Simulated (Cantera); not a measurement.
Charge: 1 mol CHF3, 2.3 mol H2, equilibrated at 850 K and 180 Pa.

Cantera equilibrium calculation (NASA polynomials, part measured and part estimated; ideal gas, pure solids and liquids). Candidate condensed phases: C, C6H6, C7H8, C8H18; 95 gas species. Rates play no part.

Base state: HF 0.698, H2 0.302, CH4 0.000102 (mole fractions); condensed: C(graphite).

Question: What changes in the equilibrium state with this change: temperature from 850 K to 1850 K?

Answer: 
```tsv
species	before	after
HF	0.698	0.695
H2	0.302	0.298
H	<1e-9	0.00693
C2H2 (acetylene)	<1e-9	7.79e-5
CH4	0.000102	1.04e-7
C(graphite), mol	1.000	0.999
```

Question: What changes in the equilibrium state with this change: H2 from 2.3 to 0.052 mol?

Answer: 
```csv
species,before,after
HF,0.698,0.700
CF4,<1e-9,0.300
H2,0.302,<1e-9
CH4,0.000102,<1e-9
"C(graphite), mol",1.000,0.526
```
Condensed phases not in the tables: fluorocarbon polymer. Gases not in the tables: C2F6 and larger saturated fluorocarbons.
